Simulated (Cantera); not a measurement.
Charge: 1 mol SF6, 2.3 mol H2, 0.17 mol O2, held at 2498 K and 400000 Pa.

These are equilibrium values from Cantera (NASA tables, ideal gas, pure condensed phases), not measurements of a reactor. Candidate condensed phases: H2O, H2SO4, S; 43 gas species. The tables' values for S2F2 (SSF2), SOF2, SF3, FS2F (FSSF) are old estimates; treat these amounts as uncertain. Kinetics and transport are ignored.

Base state: HF 0.790, F 0.0621, SF2 0.0619, SO2 0.0189, SF 0.0173, S2 0.0152, SO 0.0142, S2F2 (SSF2) 0.00795 (mole fractions); condensed: gas only.

**Question.** What changes in the equilibrium state with this change: pressure from 400000 Pa to 13300 Pa?

**Answer.** 
| species | before | after |
|---|---|---|
| HF | 0.790 | 0.696 |
| F | 0.0621 | 0.187 |
| S2 | 0.0152 | 0.0343 |
| SF2 | 0.0619 | 0.00512 |
| S | 0.00268 | 0.0220 |
| SO | 0.0142 | 0.0301 |
| SO2 | 0.0189 | 0.0104 |
| SF | 0.0173 | 0.0143 |
| SF4 | 0.000179 | 1.48e-7 |
| SO2F2 | 1.12e-5 | 6.15e-8 |
| SF3 | 0.00259 | 2.15e-5 |
